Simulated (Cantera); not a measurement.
What does this Cantera script print?

```python
import numpy as np
import cantera as ct

gas_names = """
    F FO FO2 F2 F2O FS2F,fluorodisu H HF HOF HO2 HSO3F H2 H2F2 H2O H2O2 H2S H2SO4 H3F3 H4F4 H5F5 H6F6
    H7F7 O OH O2 O3 S SF SF2 SF3 SF4 SF5 SF6 SH SO SOF2 SO2 SO2F2 SO3 S2 S2F2,thiothiony S2O S8
""".split()
cond_names = """
    H2O(s) H2O(L) H2SO4(L) S(cr1) S(cr2) S(L)
""".split()


# ... load() reads the species with a 1 bar reference pressure and builds the phases ...
atoms = {
    'SF6': {'S': 1, 'F': 6},
    'SO2': {'S': 1, 'O': 2},
    'H2': {'H': 2},
}
top_T = {}  # K; cautious upper limits of use, not melting points


# ... equilibrate(T, P, feed) seeds the gas with the atoms and calls Mixture.equilibrate('TP', solver="vcs", rtol=1e-11, max_steps=5000) ...
results = []
feed = {'SF6': 1, 'SO2': 0.037, 'H2': 5.1}  # mol
P = 1000  # Pa
for T in [1498, 1548, 1598, 1648, 1698, 1748, 1798]:
    mix = equilibrate(T, P, feed)
    results.append((T, P, feed, dict(zip(mix.species_names, mix.species_moles))))
    x = sorted(zip(gas.X, gas.species_names), reverse=True)
    print(f"T = {T:g} K  P = {P:g} Pa  gas = {mix.phase_moles(0):.4g} mol")
    print("   x: " + "  ".join(f"{s} {v:.3e}" for v, s in x if v > 0.0001))
    print("   condensed (mol): " + ("  ".join(f"{mix.phase(i).name} {mix.phase_moles(i):.4g}"
          for i in range(1, mix.n_phases) if mix.phase_moles(i) > 1e-12) or "none"))
```

It prints:

```
T = 1498 K  P = 1000 Pa  gas = 8.542 mol
   x: HF 7.024e-01  H2 2.183e-01  S2 5.076e-02  H2S 1.804e-02  H2O 8.609e-03  SH 1.692e-03
   condensed (mol): none
T = 1548 K  P = 1000 Pa  gas = 8.557 mol
   x: HF 7.011e-01  H2 2.211e-01  S2 5.211e-02  H2S 1.464e-02  H2O 8.564e-03  SH 2.091e-03  S 1.594e-04  H 1.448e-04
   condensed (mol): none
T = 1598 K  P = 1000 Pa  gas = 8.57 mol
   x: HF 7.001e-01  H2 2.232e-01  S2 5.306e-02  H2S 1.196e-02  H2O 8.510e-03  SH 2.539e-03  S 2.727e-04  H 2.515e-04
   condensed (mol): none
T = 1648 K  P = 1000 Pa  gas = 8.581 mol
   x: HF 6.992e-01  H2 2.247e-01  S2 5.367e-02  H2S 9.847e-03  H2O 8.441e-03  SH 3.035e-03  S 4.505e-04  H 4.221e-04  SO 1.370e-04
   condensed (mol): none
T = 1698 K  P = 1000 Pa  gas = 8.59 mol
   x: HF 6.984e-01  H2 2.258e-01  S2 5.400e-02  H2O 8.350e-03  H2S 8.167e-03  SH 3.579e-03  S 7.210e-04  H 6.871e-04  SO 2.041e-04
   condensed (mol): none
T = 1748 K  P = 1000 Pa  gas = 8.6 mol
   x: HF 6.977e-01  H2 2.265e-01  S2 5.406e-02  H2O 8.232e-03  H2S 6.822e-03  SH 4.167e-03  S 1.121e-03  H 1.087e-03  SO 2.958e-04
   condensed (mol): none
T = 1798 K  P = 1000 Pa  gas = 8.61 mol
   x: HF 6.968e-01  H2 2.268e-01  S2 5.387e-02  H2O 8.081e-03  H2S 5.734e-03  SH 4.796e-03  S 1.696e-03  H 1.677e-03  SO 4.175e-04
   condensed (mol): none
```

Method: chemical equilibrium by Gibbs-energy minimisation in Cantera with the NASA 1993 tables (ideal gas, pure condensed phases).
